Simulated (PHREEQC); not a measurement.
## City or well water (model solution)

Model water analysis in mg/L, 5 °C, pH 8.48, pe 8: Na 65.6; K 6.45; Ca 20.1; Mg 7; Cl 41.4; S(6) as SO4 126; Alkalinity as HCO3 47.9; Sr 2.19; Ba 0.897.

Valence states are taken as typed.

Equilibrium calculation in PHREEQC: ion-association model, phreeqc.dat.

This is a speciation only: nothing precipitates in the calculation.

Question: Estimate the specific conductance.

Answer: specific conductance 302 µS/cm.

Question: In which forms is Ba present?

Answer: Ba+2 75 %, BaSO4 24 % of the Ba.

Saturation is exceeded, for instance for Barite; the values hold only as long as no solid forms. Complexes and solids missing from the database can't appear. At this temperature some constants are extrapolated from 25 °C, and those without enthalpy data are left unchanged.
